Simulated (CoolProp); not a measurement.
A single-stage vapour-compression cycle with 1-butene: evaporating at 266.15 K (dew point), condensing at 328.15 K (bubble point), superheat 8 K, subcooling 5 K, compressor efficiency 0.9, no pressure losses. Each further row changes one setting.

Values from CoolProp's reference Helmholtz-energy equation of state, Lemmon 2005. It is a short technical equation, of lower accuracy than the large ones.

| case | cooling COP | pressure ratio | discharge temperature (K) | refrigerating effect (kJ/kg) | volumetric capacity (kJ/m³) |
|---|---|---|---|---|---|
| as stated | 3.07 | 6.84 | 341.9 | 273 | 689 |
| evaporating temperature 271.15 K | 3.48 | 5.65 | 340.7 | 280 | 844 |
| condensing temperature 323.15 K | 3.44 | 6.04 | 337.1 | 286 | 720 |
| subcooling 10 K | 3.21 | 6.84 | 341.9 | 286 | 720 |
| superheat 18 K | 3.11 | 6.84 | 351.8 | 289 | 698 |
| compressor efficiency 0.8 | 2.73 | 6.84 | 347.8 | 273 | 689 |
